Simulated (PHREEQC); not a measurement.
PHREEQC input (ion-association model, phreeqc.dat):

```
SOLUTION 1
  temp 25
  units mol/kgw
  pH 7 charge
  S(6) 0.21
  N(5) 0.00037
  K 0.78617
  P 0.2658
  C(4) 1 CO2(g) -3.5
END
```

Output:

```
Initial solution 1.

-----------------------------Solution composition------------------------------

	Elements           Molality       Moles

	C(4)              2.390e-05   2.390e-05  Equilibrium with CO2(g)
	K                 7.862e-01   7.862e-01
	N(5)              3.700e-04   3.700e-04
	P                 2.658e-01   2.658e-01
	S(6)              2.100e-01   2.100e-01

----------------------------Description of solution----------------------------

                                       pH  =   6.329      Charge balance
                                       pe  =   4.000
    Specific Conductance (µS/cm,  25°C)  = 49279
                        Density (g/cm³)  =   1.05318
                               Volume (L)  =   1.02225
                        Activity of water  =   0.980
                 Ionic strength (mol/kgw)  =   8.861e-01
                       Mass of water (kg)  =   1.000e+00
                 Total alkalinity (eq/kg)  =   1.000e-01
                       Total CO2 (mol/kg)  =   2.390e-05
                       Temperature (°C)  =  25.00
                  Electrical balance (eq)  =  -5.735e-13
 Percent error, 100*(Cat-|An|)/(Cat+|An|)  =  -0.00
                               Iterations  =  12
                                  Total H  = 1.114441e+02
                                  Total O  = 5.741059e+01

----------------------------Distribution of species----------------------------

                                               Log       Log       Log    mole V
   Species          Molality    Activity  Molality  Activity     Gamma  cm³/mol

   H+              6.286e-07   4.693e-07    -6.202    -6.329    -0.127      0.00
   OH-             3.595e-08   2.114e-08    -7.444    -7.675    -0.231     -2.28
   H2O             5.551e+01   9.803e-01     1.744    -0.009     0.000     18.07
C(4)          2.390e-05
   HCO3-           1.512e-05   9.997e-06    -4.820    -5.000    -0.180     27.58
   CO2             8.775e-06   1.076e-05    -5.057    -4.968     0.089     34.43
   CO3-2           5.234e-09   9.989e-10    -8.281    -9.000    -0.719     -1.42
   (CO2)2          1.733e-12   2.125e-12   -11.761   -11.673     0.089     68.87
H(0)          2.543e-24
   H2              1.272e-24   1.559e-24   -23.896   -23.807     0.089     28.61
K             7.862e-01
   K+              6.811e-01   4.130e-01    -0.167    -0.384    -0.217      9.78
   KSO4-           8.738e-02   5.775e-02    -1.059    -1.238    -0.180     34.96
   KHPO4-          1.766e-02   1.167e-02    -1.753    -1.933    -0.180     39.98
N(5)          3.700e-04
   NO3-            3.700e-04   2.085e-04    -3.432    -3.681    -0.249     30.43
O(0)          0.000e+00
   O2              0.000e+00   0.000e+00   -44.872   -44.783     0.089     30.40
P             2.658e-01
   H2PO4-          1.658e-01   1.096e-01    -0.780    -0.960    -0.180     35.07
   HPO4-2          8.233e-02   1.450e-02    -1.084    -1.839    -0.754     10.14
   KHPO4-          1.766e-02   1.167e-02    -1.753    -1.933    -0.180     39.98
   H3PO4           6.175e-06   7.572e-06    -5.209    -5.121     0.089     47.41
   PO4-3           1.190e-06   1.393e-08    -5.925    -7.856    -1.932    -16.39
S(6)          2.100e-01
   SO4-2           1.226e-01   1.990e-02    -0.911    -1.701    -0.790     17.95
   KSO4-           8.738e-02   5.775e-02    -1.059    -1.238    -0.180     34.96
   HSO4-           1.174e-06   9.081e-07    -5.930    -6.042    -0.112     41.06

------------------------------Saturation indices-------------------------------

  Phase               SI** log IAP   log K(298 K,   1 atm)

  CO2(g)           -3.50     -4.97   -1.47  CO2	 Pressure   0.0 atm, phi 1.000
  H2(g)           -20.71    -23.81   -3.10  H2
  H2O(g)           -1.51     -0.01    1.50  H2O
  O2(g)           -41.89    -44.78   -2.89  O2

**For a gas, SI = log10(fugacity). Fugacity = pressure * phi / 1 atm.
  For ideal gases, phi = 1.
```

Precipitation was switched off in this run. Ionic strength above about 0.7 mol/kgw puts this run outside the model's range. Species that the database lacks are ignored. Rows of some solids may be left out of the saturation table. The pe isn't typed and stays at its default of 4, so the indices of metals, sulfur and redox gases mean little.
